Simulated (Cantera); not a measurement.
**Transport properties of process gases**

Gas mixture: 57.0 % H₂O, 20.9 % CH₄, 22.1 % NH₃, at 143 Torr, frozen composition.

Cantera's kinetic-theory transport with the Lennard-Jones parameters of GRI-Mech 3.0, ideal gas; thermal conductivity in the multicomponent form. Polar gases are described roughly by these parameters. The composition is frozen, though it would react at the higher temperatures.

```tsv
T (K)	ρ (kg/m³)	cp (J/kg/K)	μ (µPa s)	λ (mW/m/K)	Pr	D (cm²/s) CO₂	D (cm²/s) NO	D (cm²/s) O
400	0.0993	2102	14.1	42.6	0.694	1.53	2.04	3.28
650	0.0611	2477	22.6	80.6	0.695	3.85	4.93	7.80
900	0.0441	2824	30.7	123	0.705	6.98	8.72	13.7
1150	0.0345	3137	38.2	168	0.714	10.8	13.3	20.8
1400	0.0284	3394	45.2	212	0.722	15.2	18.5	28.9
1650	0.0241	3603	51.7	256	0.728	20.1	24.4	38.1
1900	0.0209	3773	57.9	298	0.733	25.6	31.0	48.2
2150	0.0185	3910	63.7	338	0.737	31.6	38.1	59.2
2400	0.0166	4021	69.3	377	0.739	38.0	45.7	71.1
```
D: mixture-averaged diffusion coefficient of that species in the mixture.
